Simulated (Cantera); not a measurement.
Mixture: C2H4 : O2 : N2 = 1 : 5 : 27.5 (molar parts), equivalence ratio 0.60, at 410000 Pa, adiabatic and at constant volume. Ignition delay is the time to a rise of 400 K.

Model: GRI-Mech 3.0 (53 species, 325 reactions), integrated in Cantera. GRI-Mech 3.0 was tuned for natural gas; its chemistry of ethylene as a main component is partial and can be far from experiment.

Question: At T0 = 1450 K, what is the delay, and which 8 reactions control it most (d ln τ / d ln k, from doubling and halving each rate constant)?

Answer: The delay is 18.2 µs.
```tsv
reaction	d ln τ / d ln k	faster rate
C2H4 + O <=> CH2CHO + H	-0.55	shortens it
H + O2 <=> O + OH	-0.55	shortens it
C2H3 + O2 <=> CH2CHO + O	-0.54	shortens it
C2H4 + O <=> CH3 + HCO	0.45	lengthens it
C2H3 + O2 <=> CH2O + HCO	0.39	lengthens it
C2H4 + OH <=> C2H3 + H2O	-0.24	shortens it
HCO + M <=> CO + H + M	-0.20	shortens it
HCO + O2 <=> CO + HO2	0.19	lengthens it
```
